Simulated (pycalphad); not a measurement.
CALPHAD calculation (pycalphad, COST 507 light-alloy database (1999)), 1 atm. These are 1990s assessments: newer ones move some temperatures and phases. Phase fractions are per mole of atoms.

Problem. Give the equilibrium state of Al-0.3594N (wt.%) at 725 K.

Solution. fcc, fraction 0.986, with <0.01 N wt.%; ALN, fraction 0.014, with 34.2 N wt.%.

Problem. Give the equilibrium state of Al-0.3594N (wt.%) at 1425 K.

Solution. 
```
T = 1425.00 K, P = 101325 Pa, N = 1 mol of atoms
G = -78151 J/mol, H = 42005 J/mol, S = 84.32 J/(mol K)  (SER reference)
chemical potentials (J/mol): Al -76504, N -315240
phase             fraction      x(Al)       x(N)
LIQUID              0.9875     0.9993   0.000662
ALN                 0.0125     0.5000     0.5000
```

Database names, with the compositions (at.%) that they take in these runs: ALN: Al 50 N 50.
